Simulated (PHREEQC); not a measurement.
PHREEQC input (ion-association model, wateq4f.dat):

```
SOLUTION 1
  temp 25
  units mol/kgw
  pH 7 charge
  S(6) 0.23
  Mn(2) 0.23
  Cl 0.07
  Zn 0.035
END
```

Output (species under 1e-08 mol/kgw left out):

```
Initial solution 1.

-----------------------------Solution composition------------------------------

	Elements           Molality       Moles

	Cl                7.000e-02   7.000e-02
	Mn(2)             2.300e-01   2.300e-01
	S(6)              2.300e-01   2.300e-01
	Zn                3.500e-02   3.500e-02

----------------------------Description of solution----------------------------

                                       pH  =   5.829      Charge balance
                                       pe  =   4.000
                        Activity of water  =   0.993
                 Ionic strength (mol/kgw)  =   5.296e-01
                       Mass of water (kg)  =   1.000e+00
                 Total alkalinity (eq/kg)  =   1.065e-15
                       Temperature (°C)  =  25.00
                  Electrical balance (eq)  =   3.305e-12
 Percent error, 100*(Cat-|An|)/(Cat+|An|)  =   0.00
                               Iterations  =  14
                                  Total H  = 1.110124e+02
                                  Total O  = 5.642622e+01

----------------------------Distribution of species----------------------------

                                               Log       Log       Log    mole V
   Species          Molality    Activity  Molality  Activity     Gamma  cm³/mol

   H+              1.943e-06   1.482e-06    -5.711    -5.829    -0.118      0.00
   OH-             1.068e-08   6.706e-09    -7.971    -8.174    -0.202     (0)
   H2O             5.551e+01   9.927e-01     1.744    -0.003     0.000     18.07
Cl            7.000e-02
   Cl-             6.201e-02   3.966e-02    -1.208    -1.402    -0.194     (0)
   MnCl+           7.289e-03   4.938e-03    -2.137    -2.306    -0.169     (0)
   ZnCl+           5.166e-04   3.337e-04    -3.287    -3.477    -0.190     (0)
   MnCl2           7.567e-05   8.549e-05    -4.121    -4.068     0.053     (0)
   ZnCl2           1.227e-05   1.386e-05    -4.911    -4.858     0.053     (0)
   ZnOHCl          2.435e-06   2.750e-06    -5.614    -5.561     0.053     (0)
   MnCl3-          1.378e-06   9.337e-07    -5.861    -6.030    -0.169     (0)
   ZnCl3-          9.545e-07   6.166e-07    -6.020    -6.210    -0.190     (0)
   ZnCl4-2         5.816e-08   1.226e-08    -7.235    -7.912    -0.676     (0)
Mn(2)         2.300e-01
   Mn+2            1.245e-01   3.057e-02    -0.905    -1.515    -0.610     (0)
   MnSO4           9.814e-02   1.109e-01    -1.008    -0.955     0.053     (0)
   MnCl+           7.289e-03   4.938e-03    -2.137    -2.306    -0.169     (0)
   MnCl2           7.567e-05   8.549e-05    -4.121    -4.068     0.053     (0)
   MnCl3-          1.378e-06   9.337e-07    -5.861    -6.030    -0.169     (0)
   MnOH+           7.769e-07   5.264e-07    -6.110    -6.279    -0.169     (0)
S(6)          2.300e-01
   SO4-2           1.016e-01   2.040e-02    -0.993    -1.690    -0.697     (0)
   MnSO4           9.814e-02   1.109e-01    -1.008    -0.955     0.053     (0)
   ZnSO4           1.323e-02   1.495e-02    -1.878    -1.825     0.053     (0)
   Zn(SO4)2-2      8.498e-03   2.478e-03    -2.071    -2.606    -0.535     (0)
   HSO4-           4.435e-06   2.938e-06    -5.353    -5.532    -0.179     (0)
Zn            3.500e-02
   ZnSO4           1.323e-02   1.495e-02    -1.878    -1.825     0.053     (0)
   Zn+2            1.273e-02   3.127e-03    -1.895    -2.505    -0.610     (0)
   Zn(SO4)2-2      8.498e-03   2.478e-03    -2.071    -2.606    -0.535     (0)
   ZnCl+           5.166e-04   3.337e-04    -3.287    -3.477    -0.190     (0)
   ZnCl2           1.227e-05   1.386e-05    -4.911    -4.858     0.053     (0)
   ZnOH+           3.125e-06   2.297e-06    -5.505    -5.639    -0.134     (0)
   ZnOHCl          2.435e-06   2.750e-06    -5.614    -5.561     0.053     (0)
   ZnCl3-          9.545e-07   6.166e-07    -6.020    -6.210    -0.190     (0)
   ZnCl4-2         5.816e-08   1.226e-08    -7.235    -7.912    -0.676     (0)
   Zn(OH)2         1.564e-08   1.766e-08    -7.806    -7.753     0.053     (0)

------------------------------Saturation indices-------------------------------

  Phase               SI** log IAP   log K(298 K,   1 atm)

  Bianchite        -2.45     -4.21   -1.76  ZnSO4:6H2O
  Birnessite      -13.81     29.80   43.60  MnO2
  Goslarite        -2.26     -4.22   -1.96  ZnSO4:7H2O
  H2(g)           -19.66    -22.81   -3.15  H2
  H2O(g)           -1.51     -0.00    1.51  H2O
  Hausmannite     -10.95     50.08   61.03  Mn3O4
  Manganite        -5.37     19.97   25.34  MnOOH
  MnCl2:4H2O       -7.04     -4.33    2.71  MnCl2:4H2O
  MnSO4            -5.87     -3.21    2.67  MnSO4
  Nsutite         -12.77     29.80   42.56  MnO2
  O2(g)           -43.88    -46.77   -2.89  O2
  Pyrochroite      -5.06     10.14   15.20  Mn(OH)2
  Pyrolusite      -11.58     29.80   41.38  MnO2
  Zincite(c)       -1.99      9.15   11.14  ZnO
  Zincosite        -7.21     -4.20    3.01  ZnSO4
  Zn(OH)2-a        -3.30      9.15   12.45  Zn(OH)2
  Zn(OH)2-b        -2.60      9.15   11.75  Zn(OH)2
  Zn(OH)2-c        -3.05      9.15   12.20  Zn(OH)2
  Zn(OH)2-e        -2.35      9.15   11.50  Zn(OH)2
  Zn(OH)2-g        -2.56      9.15   11.71  Zn(OH)2
  Zn2(OH)2SO4      -2.55      4.95    7.50  Zn2(OH)2SO4
  Zn2(OH)3Cl       -4.13     11.07   15.20  Zn2(OH)3Cl
  Zn3O(SO4)2      -18.26      0.76   19.02  ZnO:2ZnSO4
  Zn4(OH)6SO4      -5.15     23.25   28.40  Zn4(OH)6SO4
  Zn5(OH)8Cl2      -7.22     31.28   38.50  Zn5(OH)8Cl2
  ZnCl2           -12.34     -5.31    7.03  ZnCl2
  ZnMetal         -36.26    -10.50   25.76  Zn
  ZnO(a)           -2.16      9.15   11.31  ZnO
  ZnSO4:H2O        -3.63     -4.20   -0.57  ZnSO4:H2O

**For a gas, SI = log10(fugacity). Fugacity = pressure * phi / 1 atm.
  For ideal gases, phi = 1.
```

Precipitation was switched off in this run. Species that the database lacks are ignored. Rows of some solids may be left out of the saturation table. The pe isn't typed and stays at its default of 4, so the indices of metals, sulfur and redox gases mean little.
